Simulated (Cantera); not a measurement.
Reactions in the system C-Cl-H-Ti

Source: NASA polynomial tables (part measured, part estimated), evaluated in Cantera. Values are per mole of reaction as written; species without (g) are pure solids or liquids, kept so even where they would boil at 1 bar. TiC: taken at fixed stoichiometry.

6 CH3(g) + 8 TiCl3(g) = 8 Ti + 9 H2(g) + 6 CCl4(g)

```csv
T (K),ΔH° (kJ),ΔS° (J/K),ΔG° (kJ),log10 K
475,2884.2,-348.7,3049.8,-335.37
575,2898.0,-322.3,3083.3,-280.09
675,2911.3,-300.9,3114.4,-241.00
775,2924.2,-283.1,3143.6,-211.87
875,2936.7,-267.9,3171.1,-189.30
975,2949.2,-254.4,3197.2,-171.28
1075,2962.6,-241.3,3222.0,-156.56
```

3 CH4(g) + 2 TiCl2 = 2 TiC + CCl4(g) + 12 H(g)

```tsv
T (K)	ΔH° (kJ)	ΔS° (J/K)	ΔG° (kJ)	log10 K
475	3433.8	1072.7	2924.2	-321.56
575	3447.9	1099.7	2815.6	-255.77
675	3460.4	1119.8	2704.5	-209.28
775	3471.3	1134.9	2591.8	-174.68
875	3480.5	1146.1	2477.7	-147.91
975	3488.1	1154.3	2362.6	-126.57
1075	3494.1	1160.2	2246.9	-109.18
```
